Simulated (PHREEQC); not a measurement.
Part of a PHREEQC output (ion-association model, wateq4f.dat) (species under 1e-09 mol/kgw left out):

```
Initial solution 1.

-----------------------------Solution composition------------------------------

	Elements           Molality       Moles

	F                 1.590e-02   1.590e-02
	K                 1.500e-03   1.500e-03
	N(-3)             2.800e-03   2.800e-03
	Si                1.400e-03   1.400e-03

----------------------------Description of solution----------------------------

                                       pH  =   2.919      Charge balance
                                       pe  =   4.000
                        Activity of water  =   1.000
                 Ionic strength (mol/kgw)  =   7.002e-03
                       Mass of water (kg)  =   1.000e+00
                 Total alkalinity (eq/kg)  =  -1.160e-02
                       Temperature (°C)  =  25.00
                  Electrical balance (eq)  =  -1.204e-12
 Percent error, 100*(Cat-|An|)/(Cat+|An|)  =  -0.00
                               Iterations  =   9
                                  Total H  = 1.110296e+02
                                  Total O  = 5.550622e+01

----------------------------Distribution of species----------------------------

                                               Log       Log       Log    mole V
   Species          Molality    Activity  Molality  Activity     Gamma  cm³/mol

   H+              1.303e-03   1.204e-03    -2.885    -2.919    -0.034      0.00
   H2O             5.551e+01   9.998e-01     1.744    -0.000     0.000     18.07
F             1.590e-02
   HF              4.546e-03   4.553e-03    -2.342    -2.342     0.001     (0)
   F-              2.757e-03   2.521e-03    -2.560    -2.598    -0.039     (0)
   SiF6-2          1.399e-03   9.901e-04    -2.854    -3.004    -0.150     (0)
   H2F2            5.394e-05   5.402e-05    -4.268    -4.267     0.001     (0)
   HF2-            4.817e-05   4.404e-05    -4.317    -4.356    -0.039     (0)
K             1.500e-03
   K+              1.500e-03   1.372e-03    -2.824    -2.863    -0.039     (0)
N(-3)         2.800e-03
   NH4+            2.800e-03   2.564e-03    -2.553    -2.591    -0.038     (0)
   NH3             1.213e-09   1.213e-09    -8.916    -8.916     0.000     (0)
Si            1.400e-03
   SiF6-2          1.399e-03   9.901e-04    -2.854    -3.004    -0.150     (0)
   H4SiO4          1.209e-06   1.211e-06    -5.918    -5.917     0.001     (0)

------------------------------Saturation indices-------------------------------

  Phase               SI** log IAP   log K(298 K,   1 atm)

  Chalcedony       -2.37     -5.92   -3.55  SiO2
  Cristobalite     -2.33     -5.92   -3.59  SiO2
  H2(g)           -13.84    -16.99   -3.15  H2
  H2O(g)           -1.51     -0.00    1.51  H2O
  NH3(g)          -10.69     -8.92    1.77  NH3
  O2(g)           -55.51    -58.40   -2.89  O2
  Quartz           -1.94     -5.92   -3.98  SiO2
  Silicagel        -2.90     -5.92   -3.02  SiO2
  SiO2(a)          -3.21     -5.92   -2.71  SiO2

**For a gas, SI = log10(fugacity). Fugacity = pressure * phi / 1 atm.
  For ideal gases, phi = 1.
```

Task: What share of the F does its main species hold, and what mean charge does dissolved F carry?

Result: SiF6-2 holds 53 % of the F; over all its species the charge per F is -0.35.

No solid was allowed to form. SiF6-2 is the database's only silicon fluoride. Rows of some solids may be left out of the saturation table. The pe isn't typed and stays at its default of 4, so the indices of metals, sulfur and redox gases mean little.
